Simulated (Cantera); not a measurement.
Standard-state values (1 bar) from the NASA 1993 polynomials, evaluated with Cantera. Values are per mole of reaction as written; species without (g) are pure solids or liquids, kept so even where they would boil at 1 bar. TiO: taken at fixed stoichiometry.

Task: Between 300 and 1098 K, where is each reaction favourable under standard conditions?
- NO2(g) + Ti ⇌ TiO(g) + NO(g)
- NO2(g) + 2 TiO ⇌ NO(g) + Ti2O3

Result: 
- NO2(g) + Ti ⇌ TiO(g) + NO(g): ΔG° is 59 kJ at 300 K and -76 kJ at 1098 K; it changes sign between 573 and 648 K. ΔH° is 104 kJ and ΔS° 164 J/K at 1098 K.
- NO2(g) + 2 TiO ⇌ NO(g) + Ti2O3: ΔG° is -372 kJ at 300 K and -367 kJ at 1098 K; it stays negative (K > 1). ΔH° is -365 kJ and ΔS° 2 J/K at 1098 K.
